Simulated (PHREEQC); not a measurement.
Solution (74 °C): 0.016 mol KHCO3 and 0.0043 mol KOH per kg of water. Closed to the air; pH follows from the charge balance.

Equilibrium calculation in PHREEQC: ion-association model, wateq4f.dat.

Each row changes one thing in this solution. This is a speciation only: nothing precipitates in the calculation.

| case | pH | ionic strength (mol/kgw) | HCO3- (mol/kgw) | CO3-2 (mol/kgw) | CO2 (mol/kgw) |
|---|---|---|---|---|---|
| as made | 9.41 | 0.0240 | 0.0123 | 0.00375 | 8.51e-6 |
| 0.015 mol/kgw NaCl added | 9.12 | 0.0353 | 0.0119 | 0.00204 | 1.55e-5 |
| diluted 5-fold with water | 9.27 | 0.00454 | 0.00271 | (withheld) | 2.78e-6 |
| 0.011 mol/kgw H3AsO4 added | 6.19 | (withheld) | 0.00742 | 1.35e-6 | 0.00858 |
| diluted 10-fold with water | 9.12 | 0.00220 | 0.00143 | 0.000169 | 2.11e-6 |

Q: What belongs in the gaps?

A: 
- diluted 5-fold with water, CO3-2 (mol/kgw): 0.000483
- 0.011 mol/kgw H3AsO4 added, ionic strength (mol/kgw): 0.0222

Species that the database lacks are ignored. Constants without temperature data keep their 25 °C values here.
